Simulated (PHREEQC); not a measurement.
PHREEQC input (Pitzer model, pitzer.dat):

```
SOLUTION 1
  temp 25
  units mol/kgw
  pH 7 charge
  Cl 1.5
  K 1.5
  S(6) 0.43
  Na 0.86
END
```

Output:

```
Initial solution 1.

-----------------------------Solution composition------------------------------

	Elements           Molality       Moles

	Cl                1.500e+00   1.500e+00
	K                 1.500e+00   1.500e+00
	Na                8.600e-01   8.600e-01
	S(6)              4.300e-01   4.300e-01

----------------------------Description of solution----------------------------

                                       pH  =   7.237      Charge balance
                                       pe  =   4.000
    Specific Conductance (µS/cm,  25°C)  = 142173
                        Density (g/cm³)  =   1.10828
                               Volume (L)  =   1.05832
                        Activity of water  =   0.937
                 Ionic strength (mol/kgw)  =   2.790e+00
                       Mass of water (kg)  =   1.000e+00
                 Total alkalinity (eq/kg)  =   1.005e-14
                       Temperature (°C)  =  25.00
                  Electrical balance (eq)  =  -5.359e-11
 Percent error, 100*(Cat-|An|)/(Cat+|An|)  =  -0.00
                               Iterations  =  11
                         Gamma iterations  =   4
                      Osmotic coefficient  =   0.84400
                         Density of water  =   0.99704
                                  Total H  = 1.110124e+02
                                  Total O  = 5.722622e+01

----------------------------Distribution of species----------------------------

                                                    MacInnes  MacInnes
                                MacInnes       Log       Log       Log    mole V
   Species          Molality    Activity  Molality  Activity     Gamma  cm³/mol

   OH-             2.635e-07   1.637e-07    -6.579    -6.786    -0.207      0.48
   H+              6.598e-08   5.793e-08    -7.181    -7.237    -0.057      0.00
   H2O             5.551e+01   9.369e-01     1.744    -0.028     0.000     18.07
Cl            1.500e+00
   Cl-             1.500e+00   8.541e-01     0.176    -0.068    -0.245     19.50
K             1.500e+00
   K+              1.500e+00   7.556e-01     0.176    -0.122    -0.298     10.70
Na            8.600e-01
   Na+             8.600e-01   4.871e-01    -0.066    -0.312    -0.247      0.41
S(6)          4.300e-01
   SO4-2           4.300e-01   1.539e-02    -0.367    -1.813    -1.446     22.54
   HSO4-           1.975e-07   8.493e-08    -6.704    -7.071    -0.367     41.58

------------------------------Saturation indices-------------------------------

  Phase               SI** log IAP   log K(298 K,   1 atm)

  Arcanite         -0.18     -2.06   -1.88  K2SO4
  Glaserite        -0.50     -4.30   -3.80  NaK3(SO4)2
  H2O(g)           -1.53     -0.03    1.50  H2O
  Halite           -1.96     -0.38    1.58  NaCl
  Mirabilite       -1.48     -2.72   -1.24  Na2SO4:10H2O
  Misenite        -46.28    -57.09  -10.81  K8H6(SO4)7
  Sylvite          -1.09     -0.19    0.90  KCl
  Thenardite       -2.14     -2.44   -0.30  Na2SO4

**For a gas, SI = log10(fugacity). Fugacity = pressure * phi / 1 atm.
  For ideal gases, phi = 1.
```

Precipitation was switched off in this run. Complexes and solids missing from the database can't appear. Rows of some solids may be left out of the saturation table. The pe isn't typed and stays at its default of 4, so the indices of metals, sulfur and redox gases mean little.
